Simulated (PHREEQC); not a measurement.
PHREEQC input (ion-association model, wateq4f.dat):

```
SOLUTION 1
  temp 5
  units mol/kgw
  pH 7 charge
  B 0.008
  F 0.032
  Cu(2) 0.004
  Cl 0.00159
  Fe(3) 0.00053
END
```

Output (species under 1e-10 mol/kgw left out):

```
Initial solution 1.

-----------------------------Solution composition------------------------------

	Elements           Molality       Moles

	B                 8.000e-03   8.000e-03
	Cl                1.590e-03   1.590e-03
	Cu(2)             4.000e-03   4.000e-03
	F                 3.200e-02   3.200e-02
	Fe(3)             5.300e-04   5.300e-04

----------------------------Description of solution----------------------------

                                       pH  =   2.772      Charge balance
                                       pe  =   4.000
                        Activity of water  =   1.000
                 Ionic strength (mol/kgw)  =   1.394e-02
                       Mass of water (kg)  =   1.000e+00
                 Total alkalinity (eq/kg)  =  -2.506e-02
                       Temperature (°C)  =   5.00
                  Electrical balance (eq)  =  -1.679e-18
 Percent error, 100*(Cat-|An|)/(Cat+|An|)  =  -0.00
                               Iterations  =  14
                                  Total H  = 1.110214e+02
                                  Total O  = 5.551068e+01

----------------------------Distribution of species----------------------------

                                               Log       Log       Log    mole V
   Species          Molality    Activity  Molality  Activity     Gamma  cm³/mol

   H+              1.869e-03   1.691e-03    -2.728    -2.772    -0.043      0.00
   H2O             5.551e+01   9.997e-01     1.744    -0.000     0.000     18.02
B             8.000e-03
   BF4-            6.054e-03   5.355e-03    -2.218    -2.271    -0.053     (0)
   H3BO3           1.181e-03   1.185e-03    -2.928    -2.926     0.001     (0)
   BF3OH-          6.072e-04   5.371e-04    -3.217    -3.270    -0.053     (0)
   BF2(OH)2-       1.572e-04   1.391e-04    -3.804    -3.857    -0.053     (0)
   BF(OH)3-        5.995e-07   5.303e-07    -6.222    -6.275    -0.053     (0)
   H2BO3-          3.083e-10   2.727e-10    -9.511    -9.564    -0.053     (0)
Cl            1.590e-03
   Cl-             1.586e-03   1.410e-03    -2.800    -2.851    -0.051     (0)
   CuCl+           3.795e-06   3.378e-06    -5.421    -5.471    -0.051     (0)
   CuCl2           2.021e-09   2.028e-09    -8.694    -8.693     0.001     (0)
Cu(2)         4.000e-03
   Cu+2            3.936e-03   2.543e-03    -2.405    -2.595    -0.190     (0)
   CuF+            6.002e-05   5.348e-05    -4.222    -4.272    -0.050     (0)
   CuCl+           3.795e-06   3.378e-06    -5.421    -5.471    -0.051     (0)
   CuOH+           1.689e-08   1.503e-08    -7.772    -7.823    -0.051     (0)
   CuCl2           2.021e-09   2.028e-09    -8.694    -8.693     0.001     (0)
F             3.200e-02
   BF4-            6.054e-03   5.355e-03    -2.218    -2.271    -0.053     (0)
   HF              2.521e-03   2.529e-03    -2.598    -2.597     0.001     (0)
   F-              1.584e-03   1.407e-03    -2.800    -2.852    -0.051     (0)
   BF3OH-          6.072e-04   5.371e-04    -3.217    -3.270    -0.053     (0)
   FeF3            3.399e-04   3.410e-04    -3.469    -3.467     0.001     (0)
   FeF2+           1.841e-04   1.645e-04    -3.735    -3.784    -0.049     (0)
   BF2(OH)2-       1.572e-04   1.391e-04    -3.804    -3.857    -0.053     (0)
   CuF+            6.002e-05   5.348e-05    -4.222    -4.272    -0.050     (0)
   H2F2            3.306e-05   3.316e-05    -4.481    -4.479     0.001     (0)
   HF2-            1.248e-05   1.108e-05    -4.904    -4.955    -0.051     (0)
   FeF+2           5.950e-06   3.790e-06    -5.226    -5.421    -0.196     (0)
   BF(OH)3-        5.995e-07   5.303e-07    -6.222    -6.275    -0.053     (0)
Fe(3)         5.300e-04
   FeF3            3.399e-04   3.410e-04    -3.469    -3.467     0.001     (0)
   FeF2+           1.841e-04   1.645e-04    -3.735    -3.784    -0.049     (0)
   FeF+2           5.950e-06   3.790e-06    -5.226    -5.421    -0.196     (0)
   Fe+3            5.795e-09   2.359e-09    -8.237    -8.627    -0.390     (0)
   FeOH+2          4.001e-09   2.549e-09    -8.398    -8.594    -0.196     (0)
   Fe(OH)2+        2.473e-10   2.213e-10    -9.607    -9.655    -0.048     (0)

------------------------------Saturation indices-------------------------------

  Phase               SI** log IAP   log K(278 K,   1 atm)

  Atacamite        -8.05      0.27    8.33  Cu2(OH)3Cl
  Cu(OH)2          -6.49      2.95    9.44  Cu(OH)2
  CuF2             -8.38     -8.30    0.08  CuF2
  CuF2:2H2O        -3.94     -8.30   -4.36  CuF2:2H2O
  Fe(OH)2.7Cl.3     1.04     -2.00   -3.04  Fe(OH)2.7Cl0.3
  Fe(OH)3(a)       -5.20     -0.31    4.89  Fe(OH)3
  Goethite         -0.08     -0.31   -0.24  FeOOH
  H2(g)           -13.54    -16.60   -3.06  H2
  H2O(g)           -2.06     -0.00    2.06  H2O
  Hematite          1.76     -0.62   -2.38  Fe2O3
  Maghemite        -7.01     -0.62    6.39  Fe2O3
  Melanothallite  -12.68     -8.30    4.38  CuCl2
  O2(g)           -63.38    -66.10   -2.71  O2
  Tenorite         -5.47      2.95    8.42  CuO

**For a gas, SI = log10(fugacity). Fugacity = pressure * phi / 1 atm.
  For ideal gases, phi = 1.
```

No solid was allowed to form. The solution is supersaturated, for example in Hematite (slow to form), so a real one may precipitate; this is no full list. Species that the database lacks are ignored. Constants without temperature data keep their 25 °C values here. Real BF4- forms and hydrolyses slowly; the run takes it at equilibrium. Fluoro complexes past AlF4- and FeF3 are missing from the database. Rows of some solids may be left out of the saturation table. The pe isn't typed and stays at its default of 4, so the indices of metals, sulfur and redox gases mean little. Solids whose constants lack an enthalpy keep their 25 °C log K in the table.
